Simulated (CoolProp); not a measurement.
A single-stage vapour-compression cycle with CHF3 (R23): evaporating at 226.15 K (dew point), condensing at 268.15 K (bubble point), superheat 5 K, subcooling 5 K, compressor efficiency 0.9, no pressure losses. Each further row changes one setting.

The numbers come from the reference Helmholtz-energy equation of state, Penoncello 2003 in CoolProp.

```
case                              cooling COP  pressure ratio  discharge temperature (K)  refrigerating effect (kJ/kg)  volumetric capacity (kJ/m³)
--------------------------------  -----------  --------------  -------------------------  ----------------------------  ---------------------------
as stated                                3.78            4.02                      306.5                           158                         3500
evaporating temperature 231.15 K         4.49            3.32                      301.5                           ___                         4270
condensing temperature 263.15 K           ___            3.49                      298.0                           ___                         3670
subcooling 10 K                           ___            4.02                      306.5                           166                         3670
superheat 15 K                           3.73            4.02                        ___                           166                         3450
compressor efficiency 0.8                3.36            4.02                        ___                           158                         3500
```

Some entries are withheld; supply them.


- evaporating temperature 231.15 K, refrigerating effect (kJ/kg): 159
- condensing temperature 263.15 K, cooling COP: 4.46
- condensing temperature 263.15 K, refrigerating effect (kJ/kg): 165
- subcooling 10 K, cooling COP: 3.97
- superheat 15 K, discharge temperature (K): 318.1
- compressor efficiency 0.8, discharge temperature (K): 312.0
